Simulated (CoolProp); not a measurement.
The fluid at 298.15 K and 0.0394 MPa is compressed adiabatically to 0.113 MPa with isentropic efficiency 0.75. The same conditions are run with several fluids, on thermodynamics alone (safety and materials aside).

Values from CoolProp's reference Helmholtz-energy equation of state of each fluid (R141b: Lemmon 2006; R1336mzz(E): Akasaka 2023; R124: de Vries 1995; diethyl ether: Thol 2014; isopentane: Lemmon 2006).

```
fluid          work (kJ/kg)  final temperature (K)  final density (kg/m³)
-------------  ------------  ---------------------  ---------------------
R141b                  30.6                  338.7                    [?]
R1336mzz(E)             [?]                    [?]                   7.08
R124                   26.3                    [?]                   5.66
diethyl ether           [?]                  328.1                    [?]
isopentane              [?]                  328.0                    [?]
```

Q: Fill in the missing entries.

A: 
- R141b, final density (kg/m³): 4.83
- R1336mzz(E), work (kJ/kg): 21.4
- R1336mzz(E), final temperature (K): 325.3
- R124, final temperature (K): 334.1
- diethyl ether, work (kJ/kg): 47.4
- diethyl ether, final density (kg/m³): 3.19
- isopentane, work (kJ/kg): 48.8
- isopentane, final density (kg/m³): 3.10
